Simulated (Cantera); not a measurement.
Charge: 1 mol Ti(NMe₂)₄, 0.15 mol C₃H₈, 1 mol H₂, at 0.520 bar.

These are equilibrium values from Cantera (NASA tables, ideal gas, pure condensed phases), not measurements of a reactor. Candidate condensed phases: C, C₆H₆, C₇H₈, C₈H₁₈, Ti, TiC, TiN; 93 gas species. The feed counts by its element totals alone. TiN: taken at fixed stoichiometry. Kinetics and transport are ignored.

At 1225 K, list the 5 most abundant gas species with their mole fractions, and the condensed phases.

H₂ 0.895, N₂ 0.0999, CH₄ 0.00546, HCN 2.92e-5, NH₃ 2.37e-5. Condensed: C(graphite) + TiN(s).
